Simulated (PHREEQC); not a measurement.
Part of a PHREEQC output (ion-association model, phreeqc.dat) (species under 1e-09 mol/kgw left out):

```
Initial solution 1.

-----------------------------Solution composition------------------------------

	Elements           Molality       Moles

	Cl                2.200e-03   2.200e-03
	Cu(2)             2.500e-03   2.500e-03
	K                 2.200e-03   2.200e-03
	S(6)              3.070e-03   3.070e-03

----------------------------Description of solution----------------------------

                                       pH  =   3.043      Charge balance
                                       pe  =   4.000
    Specific Conductance (µS/cm,  20°C)  = 1041
                        Density (g/cm³)  =   0.99877
                               Volume (L)  =   1.00185
                        Activity of water  =   1.000
                 Ionic strength (mol/kgw)  =   1.185e-02
                       Mass of water (kg)  =   1.000e+00
                 Total alkalinity (eq/kg)  =  -1.140e-03
                       Temperature (°C)  =  20.00
                  Electrical balance (eq)  =   1.293e-13
 Percent error, 100*(Cat-|An|)/(Cat+|An|)  =   0.00
                               Iterations  =  10
                                  Total H  = 1.110136e+02
                                  Total O  = 5.551850e+01

----------------------------Distribution of species----------------------------

                                               Log       Log       Log    mole V
   Species          Molality    Activity  Molality  Activity     Gamma  cm³/mol

   H+              9.978e-04   9.065e-04    -3.001    -3.043    -0.042      0.00
   H2O             5.551e+01   9.998e-01     1.744    -0.000     0.000     18.05
Cl            2.200e-03
   Cl-             2.194e-03   1.962e-03    -2.659    -2.707    -0.049     17.98
   CuCl+           6.252e-06   5.595e-06    -5.204    -5.252    -0.048      2.09
   CuCl2           5.564e-09   5.579e-09    -8.255    -8.253     0.001     24.79
Cu(2)         2.500e-03
   Cu+2            2.064e-03   1.359e-03    -2.685    -2.867    -0.181    -26.35
   CuSO4           4.297e-04   4.309e-04    -3.367    -3.366     0.001     12.42
   CuCl+           6.252e-06   5.595e-06    -5.204    -5.252    -0.048      2.09
   CuOH+           1.675e-08   1.499e-08    -7.776    -7.824    -0.048     (0)
   CuCl2           5.564e-09   5.579e-09    -8.255    -8.253     0.001     24.79
K             2.200e-03
   K+              2.178e-03   1.946e-03    -2.662    -2.711    -0.049      8.90
   KSO4-           2.238e-05   2.013e-05    -4.650    -4.696    -0.046     34.03
S(6)          3.070e-03
   SO4-2           2.476e-03   1.608e-03    -2.606    -2.794    -0.187     14.08
   CuSO4           4.297e-04   4.309e-04    -3.367    -3.366     0.001     12.42
   HSO4-           1.422e-04   1.274e-04    -3.847    -3.895    -0.048     39.98
   KSO4-           2.238e-05   2.013e-05    -4.650    -4.696    -0.046     34.03

------------------------------Saturation indices-------------------------------

  Phase               SI** log IAP   log K(293 K,   1 atm)

  H2(g)           -14.13    -17.21   -3.09  H2
  H2O(g)           -1.63     -0.00    1.63  H2O
  O2(g)           -56.74    -59.59   -2.85  O2
  Sylvite          -6.29     -5.42    0.87  KCl

**For a gas, SI = log10(fugacity). Fugacity = pressure * phi / 1 atm.
  For ideal gases, phi = 1.
```

Task: What share of the K does its main species hold, and what mean charge does dissolved K carry?

Result: K+ holds 99 % of the K; over all its species the charge per K is 0.98.

This is a speciation only: nothing precipitates in the calculation. Rows of some solids may be left out of the saturation table. The pe isn't typed and stays at its default of 4, so the indices of metals, sulfur and redox gases mean little.
